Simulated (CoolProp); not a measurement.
A single-stage vapour-compression cycle with acetone: evaporating at 290.15 K (dew point), condensing at 336.15 K (bubble point), superheat 10 K, subcooling 2 K, compressor efficiency 0.8, no pressure losses. Each further row changes one setting.

The numbers come from the reference Helmholtz-energy equation of state, Lemmon 2006 in CoolProp. It is a short technical equation, of lower accuracy than the large ones.

```tsv
case	cooling COP	pressure ratio	discharge temperature (K)	refrigerating effect (kJ/kg)	volumetric capacity (kJ/m³)
as stated	4.48	5.93	376.3	460	234
evaporating temperature 295.15 K	5.18	4.74	372.0	466	293
condensing temperature 331.15 K	5.09	5.03	369.1	471	240
subcooling 7 K	4.58	5.93	376.3	471	240
superheat 20 K	4.45	5.93	387.0	473	233
compressor efficiency 0.7	3.92	5.93	385.4	460	234
```
